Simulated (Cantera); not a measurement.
A perfectly stirred reactor is fed with C2H4 : O2 : N2 = 0.012 : 0.017 : 1 (molar parts), equivalence ratio 2.1, at 0.900 bar; it is held at 1325 K, and followed from long to short residence time.

Model: GRI-Mech 3.0 (53 species, 325 reactions), integrated in Cantera. GRI-Mech 3.0 was tuned for natural gas; its chemistry of ethylene as a main component is partial and can be far from experiment.

```
quantity                  before     after
----------------------  --------  --------
x(C2H4) at τ = 0.720 s  0.000286   7.45e-5
x(O2) at τ = 0.720 s    0.000507  0.000227
x(CH2) at τ = 0.720 s    4.09e-8   7.95e-8
x(CO) at τ = 0.720 s      0.0127    0.0117
x(H) at τ = 0.720 s      9.28e-6   1.73e-5
x(C2H4) at τ = 14.0 ms   0.00141  0.000358
x(O2) at τ = 14.0 ms     0.00272   0.00112
x(CH2) at τ = 14.0 ms    7.10e-7   2.01e-6
x(CO) at τ = 14.0 ms      0.0134    0.0133
x(H) at τ = 14.0 ms      5.20e-5  0.000138
```

Question: What was changed between the two runs?
(A) temperature 1325 to 1373 K
(B) temperature 1325 to 1500 K
(C) C2H4 0.012 to 0.023 parts
(D) pressure from 0.900 bar to 14.0 bar

Answer: B, temperature 1325 to 1500 K
